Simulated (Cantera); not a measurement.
A freely propagating, adiabatic, planar premixed flame of C₂H₄ : O₂ : N₂ = 1 : 2.31 : 7.85 (molar parts), unburnt at 425 K and 2.40 bar; mixture-averaged transport, grid criteria slope 0.08 and curve 0.16, no radiation.

Model: GRI-Mech 3.0 (53 species, 325 reactions), integrated in Cantera. GRI-Mech 3.0 was tuned for natural gas; its chemistry of ethylene as a main component is partial and can be far from experiment. Burning velocities carry a grid error of a few per cent, more on coarse grids.

Q: Predict: laminar burning velocity; thermal thickness; peak x(CH₂O); peak x(HO₂); peak x(H₂).

A: 
```
Property                      Value
------------------------  ---------
laminar burning velocity   154 cm/s
thermal thickness         0.0920 mm
peak x(CH₂O)                0.00252
peak x(HO₂)                 0.00113
peak x(H₂)                   0.0358
```
